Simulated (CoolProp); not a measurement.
A single-stage vapour-compression cycle with the fluid: evaporating at 227.15 K (dew point), condensing at 281.15 K (bubble point), superheat 5 K, subcooling 0 K, compressor efficiency 0.8, no pressure losses. The same conditions are run with several fluids, on thermodynamics alone (safety and materials aside).

Model: reference Helmholtz-energy equation of state of each fluid (R227EA: Lemmon 2016; R404A: Lemmon 2003; R115: Lemmon 2016; ethane: Bücker 2006; isobutene: Lemmon 2005; R1234yf: Lemmon 2022), in CoolProp. Blends and air are pseudo-pure fits.

Question: Rank R227EA, R404A, R115, ethane, isobutene, R1234yf by cooling COP, highest first.

Answer: isobutene (2.76), R1234yf (2.58), R404A (2.50), R227EA (2.47), R115 (2.43), ethane (2.22)

| fluid | pressure ratio | discharge temperature (K) | refrigerating effect (kJ/kg) | volumetric capacity (kJ/m³) |
|---|---|---|---|---|
| R227EA | 11.4 | 286.6 | 89.1 | 183 |
| R404A | 7.89 | 308.1 | 133 | 691 |
| R115 | 7.60 | 289.1 | 78.2 | 478 |
| ethane | 4.54 | 323.2 | 263 | 2940 |
| isobutene | 10.9 | 312.6 | 315 | 150 |
| R1234yf | 8.93 | 298.2 | 126 | 350 |
